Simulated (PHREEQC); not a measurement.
PHREEQC input (ion-association model, phreeqc.dat):

```
SOLUTION_MASTER_SPECIES
  Tma  Tma+  0  Tma  74.145  # tetramethylammonium, taken as a free cation
SOLUTION_SPECIES
  Tma+ = Tma+
    -log_k 0
    -gamma 4.0 0
SOLUTION 1
  temp 25
  units mol/kgw
  pH 7 charge
  Tma 0.0015
  Si 0.0023
  K 0.0046
  C(4) 0.0058
  Na 0.0116
END
```

Output (species under 1e-08 mol/kgw left out):

```
Initial solution 1.

-----------------------------Solution composition------------------------------

	Elements           Molality       Moles

	C(4)              5.800e-03   5.800e-03
	K                 4.600e-03   4.600e-03
	Na                1.160e-02   1.160e-02
	Si                2.300e-03   2.300e-03
	Tma               1.500e-03   1.500e-03

----------------------------Description of solution----------------------------

                                       pH  =  11.529      Charge balance
                                       pe  =   4.000
    Specific Conductance (µS/cm,  25°C)  = 2123
                        Density (g/cm³)  =   0.99818
                               Volume (L)  =   1.00302
                        Activity of water  =   1.000
                 Ionic strength (mol/kgw)  =   2.218e-02
                       Mass of water (kg)  =   1.000e+00
                 Total alkalinity (eq/kg)  =   1.770e-02
                       Total CO2 (mol/kg)  =   5.800e-03
                       Temperature (°C)  =  25.00
                  Electrical balance (eq)  =  -5.596e-12
 Percent error, 100*(Cat-|An|)/(Cat+|An|)  =  -0.00
                               Iterations  =   8
                                  Total H  = 1.110235e+02
                                  Total O  = 5.553679e+01

----------------------------Distribution of species----------------------------

                                               Log       Log       Log    mole V
   Species          Molality    Activity  Molality  Activity     Gamma  cm³/mol

   OH-             3.971e-03   3.420e-03    -2.401    -2.466    -0.065     -3.97
   H2O             5.551e+01   9.995e-01     1.744    -0.000     0.000     18.07
C(4)          5.800e-03
   CO3-2           5.000e-03   2.875e-03    -2.301    -2.541    -0.240     -4.82
   NaCO3-          5.909e-04   5.115e-04    -3.228    -3.291    -0.063     -0.82
   HCO3-           2.082e-04   1.813e-04    -3.681    -3.742    -0.060     24.84
   NaHCO3          9.692e-07   9.741e-07    -6.014    -6.011     0.002      1.80
K             4.600e-03
   K+              4.600e-03   3.965e-03    -2.337    -2.402    -0.065      9.11
Na            1.160e-02
   Na+             1.101e-02   9.555e-03    -1.958    -2.020    -0.062     -1.31
   NaCO3-          5.909e-04   5.115e-04    -3.228    -3.291    -0.063     -0.82
   NaHCO3          9.692e-07   9.741e-07    -6.014    -6.011     0.002      1.80
Si            2.300e-03
   H3SiO4-         2.187e-03   1.889e-03    -2.660    -2.724    -0.064     28.08
   H2SiO4-2        7.556e-05   4.345e-05    -4.122    -4.362    -0.240     (0)
   H4SiO4          3.770e-05   3.789e-05    -4.424    -4.421     0.002     52.08
Tma           1.500e-03
   Tma+            1.500e-03   1.296e-03    -2.824    -2.887    -0.064     (0)

------------------------------Saturation indices-------------------------------

  Phase               SI** log IAP   log K(298 K,   1 atm)

  Chalcedony       -0.87     -4.42   -3.55  SiO2
  CO2(g)           -7.45     -8.92   -1.47  CO2
  H2(g)           -31.11    -34.21   -3.10  H2
  H2O(g)           -1.50     -0.00    1.50  H2O
  O2(g)           -21.07    -23.96   -2.89  O2
  Quartz           -0.44     -4.42   -3.98  SiO2
  SiO2(a)          -1.71     -4.42   -2.71  SiO2

**For a gas, SI = log10(fugacity). Fugacity = pressure * phi / 1 atm.
  For ideal gases, phi = 1.
```

Precipitation was switched off in this run. (CH3)4N+ isn't in the database: it is added as a free cation with an ion size of 4 Å. Rows of some solids may be left out of the saturation table. The pe isn't typed and stays at its default of 4, so the indices of metals, sulfur and redox gases mean little. The printed conductance leaves out ions that have no diffusion coefficient in the database.
